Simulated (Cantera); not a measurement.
**Dilute partial oxidation**

An isothermal, constant-pressure homogeneous reactor starts with 0.975 % C2H4, 0.502 % O2, 98.5 % N2, equivalence ratio 5.8, at 1225 K and 4.60 bar.

Model: GRI-Mech 3.0 (53 species, 325 reactions), integrated in Cantera. GRI-Mech 3.0 was tuned for natural gas; its chemistry of ethylene as a main component is partial and can be far from experiment. GRI-Mech 3.0 stops at C3 and has no aromatics, soot or wall deposition, so with more carbon than oxygen in the feed, carbon stays in small species such as C2H2 where larger ones or solid carbon would form.

```
t (s)      x C2H4      x O2      x NO      x OH    x CH2O
--------  -------  --------  --------  --------  --------
0.000500  0.00818   0.00382   1.30e-9   2.39e-6  0.000235
0.00114   0.00635   0.00212   2.55e-9   5.88e-7  0.000189
0.00261   0.00532   0.00113   2.22e-9   1.57e-7  0.000106
0.00595   0.00461  0.000537   1.44e-9   3.92e-8   5.22e-5
0.0136    0.00404  0.000226  8.13e-10   8.66e-9   2.20e-5
0.0310    0.00354   8.63e-5  4.73e-10   2.04e-9   7.95e-6
0.0707    0.00306   3.00e-5  3.20e-10  6.48e-10   2.54e-6
0.161     0.00259   9.05e-6  2.56e-10  2.81e-10   7.20e-7
0.368     0.00214   2.15e-6  2.27e-10  1.49e-10   1.66e-7
0.841     0.00172   2.97e-7  2.05e-10  1.00e-10   2.24e-8
1.92      0.00135   9.45e-9  1.70e-10  8.50e-11   1.49e-9
4.38      0.00115  9.36e-12  1.12e-10  7.80e-11  8.64e-10
10.0      0.00111    <1e-12  4.51e-11  7.38e-11  8.74e-10
```
x: mole fraction; the columns are a selection and need not sum to one.

Equilibrium at this temperature and pressure: C2H4 0.000107, O2 <1e-12, NO <1e-12, OH <1e-12, CH2O 2.33e-10 (gas phase only).
